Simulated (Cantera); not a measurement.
Source: NASA polynomial tables (part measured, part estimated), evaluated in Cantera. Values are per mole of reaction as written; species without (g) are pure solids or liquids, kept so even where they would boil at 1 bar. VO: taken at fixed stoichiometry.

2 VO + H2(g) → 2 V + 2 OH(g)

| T (K) | ΔH° (kJ) | ΔS° (J/K) | ΔG° (kJ) | log10 K | condensed phases |
|---|---|---|---|---|---|
| 725 | ? | ? | ? | ? | VO(s), V(s) |
| 925 | ? | ? | ? | ? | VO(s), V(s) |
| 1125 | 922.6 | 187.7 | 711.4 | -33.03 | VO(s), V(s) |
| 1325 | 916.2 | 182.6 | 674.3 | -26.58 | VO(s), V(s) |
| 1525 | ? | ? | ? | ? | VO(s), V(s) |
| 1725 | 902.8 | 173.7 | 603.1 | -18.26 | VO(s), V(s) |
| 1925 | 895.9 | 169.9 | 568.8 | -15.43 | VO(s), V(s) |
| 2125 | 782.0 | 114.6 | 538.4 | -13.23 | VO(l), V(s) |
| 2325 | 827.9 | 135.6 | 512.6 | -11.52 | VO(l), V(l) |

Question: What belongs in the gaps?

Answer: 
- 725, ΔH° (kJ): 933.9
- 725, ΔS° (J/K): 200.1
- 725, ΔG° (kJ): 788.8
- 725, log10 K: -56.83
- 925, ΔH° (kJ): 928.5
- 925, ΔS° (J/K): 193.6
- 925, ΔG° (kJ): 749.5
- 925, log10 K: -42.32
- 1525, ΔH° (kJ): 909.6
- 1525, ΔS° (J/K): 177.9
- 1525, ΔG° (kJ): 638.3
- 1525, log10 K: -21.86
